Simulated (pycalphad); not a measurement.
An equivalent pycalphad script:

```python
from pycalphad import Database, equilibrium, calculate, variables as v
import numpy as np
db = Database('COST507.tdb')
comps = ['AL', 'SI', 'C', 'VA']
phases = ['AL4C3', 'AL4SIC4', 'AL8SIC7', 'CSI', 'DIAMOND_A4', 'FCC_A1', 'GRAPHITE', 'LIQUID']
eq = equilibrium(db, comps, phases, {v.X('SI'): 0.0134, v.X('C'): 0.058, v.T: np.arange(1850, 499, -40), v.P: 101325, v.N: 1}, output=['HM', 'SM'])
```

CALPHAD calculation (pycalphad, COST 507 light-alloy database (1999)), 1 atm. These are 1990s assessments: newer ones move some temperatures and phases. Phase fractions are per mole of atoms.

Results at three of the temperatures:

```
T = 1610.00 K, P = 101325 Pa, N = 1 mol of atoms
G = -91832 J/mol, H = 43926 J/mol, S = 84.32 J/(mol K)  (SER reference)
chemical potentials (J/mol): Al -92779, Si -129286, C -68023
phase             fraction      x(Al)      x(Si)       x(C)
LIQUID              0.8656     0.9842     0.0154   0.000469
AL4C3               0.1344     0.5708   0.000667     0.4286
```

```
T = 1410.00 K, P = 101325 Pa, N = 1 mol of atoms
G = -75378 J/mol, H = 37638 J/mol, S = 80.15 J/(mol K)  (SER reference)
chemical potentials (J/mol): Al -75410, Si -104647, C -68105
phase             fraction      x(Al)      x(Si)       x(C)
LIQUID              0.8647     0.9846     0.0154   3.31e-05
AL4C3               0.1353     0.5708   0.000591     0.4286
```

```
T = 1130.00 K, P = 101325 Pa, N = 1 mol of atoms
G = -53859 J/mol, H = 28981 J/mol, S = 73.31 J/(mol K)  (SER reference)
chemical potentials (J/mol): Al -52651, Si -71483, C -69117
phase             fraction      x(Al)      x(Si)       x(C)
LIQUID              0.8647     0.9846     0.0154   1.72e-07
AL4C3               0.1353     0.5710   0.000471     0.4286
```

Changes of the phase set, refined by bisection:

```tsv
T (°C)	phases above	phases below
735.0	AL4C3 + LIQUID	AL4C3 + AL8SIC7 + LIQUID
654.6	AL4C3 + AL8SIC7 + LIQUID	AL8SIC7 + FCC_A1 + LIQUID
625.8	AL8SIC7 + FCC_A1 + LIQUID	AL8SIC7 + FCC_A1
510.0	AL8SIC7 + FCC_A1	AL4SIC4 + AL8SIC7 + FCC_A1
424.3	AL4SIC4 + AL8SIC7 + FCC_A1	AL8SIC7 + DIAMOND_A4 + FCC_A1
```

Database names, with the compositions (at.%) that they take in these runs: AL4C3: Al 57 C 43; AL8SIC7: Al 50 C 44 Si 6; AL4SIC4: Al 44 C 44 Si 11. FCC_A1 is fcc; DIAMOND_A4 is diamond (Si).
